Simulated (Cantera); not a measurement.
## Silicates and aluminates: SiO₂ + Al₂O₃ + H₂

A closed system holds: 1 mol SiO₂, 1.6 mol Al₂O₃, 22 mol H₂.

These are equilibrium values from Cantera (NASA tables, ideal gas, pure condensed phases), not measurements of a reactor. Candidate condensed phases: Al, Al₂O₃, Al₂SiO₅, Al₆Si₂O₁₃, H₂O, Si, SiO₂; 28 gas species. Mutual solubility and eutectic melting of coexisting phases are not modelled. Condensed phases not in the tables: alloys, solid solutions and most ternary compounds. The numbers say what is thermodynamically allowed, not how fast it happens.

Stable condensed phases:

```
T in K \ P in Pa
              10      32     100     320    1000    3200   10000   32000  100000  320000 1000000
   1900        A       A       A       B       B       B       B       B       B       B       B
   1800        A       A       B       B       B       B       B       B       B       B       B
   1700        B       B       B       B       B       B       B       B       B       B       B
   1600        B       B       B       B       B       B       B       B       B       B       B
   1500        B       B       B       B       B       B       B       B       B       B       B
   1400        B       B       B       B       B       B       B       B       B       B       B
   1300        B       B       B       B       B       B       B       B       B       B       B
   1200        B       B       B       B       B       B       B       B       B       B       B
   1100        C       C       C       C       C       C       C       C       C       C       C
```

A: Al₂O₃; B: Al₂O₃ + Al₆Si₂O₁₃; C: Al₂O₃ + Al₂SiO₅.
